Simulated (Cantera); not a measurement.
Cantera with NASA thermochemical tables; ideal gases at 1 bar, condensed phases pure. Values are per mole of reaction as written; species without (g) are pure solids or liquids, kept so even where they would boil at 1 bar. NbO: taken at fixed stoichiometry.

Nb + 2 NO(g) → NbO + N₂O(g)

```csv
T (K),ΔH° (kJ),ΔS° (J/K),ΔG° (kJ),log10 K
600,-519.8,-190.6,-405.5,35.30
650,-519.5,-190.0,-396.0,31.82
700,[?],[?],[?],[?]
750,[?],[?],[?],[?]
800,[?],[?],[?],[?]
850,-517.7,-187.7,-358.2,22.01
```

Task: What belongs in the gaps?

Result: 
- 700, ΔH° (kJ): -519.1
- 700, ΔS° (J/K): -189.4
- 700, ΔG° (kJ): -386.5
- 700, log10 K: 28.84
- 750, ΔH° (kJ): -518.6
- 750, ΔS° (J/K): -188.8
- 750, ΔG° (kJ): -377.0
- 750, log10 K: 26.26
- 800, ΔH° (kJ): -518.2
- 800, ΔS° (J/K): -188.2
- 800, ΔG° (kJ): -367.6
- 800, log10 K: 24.00
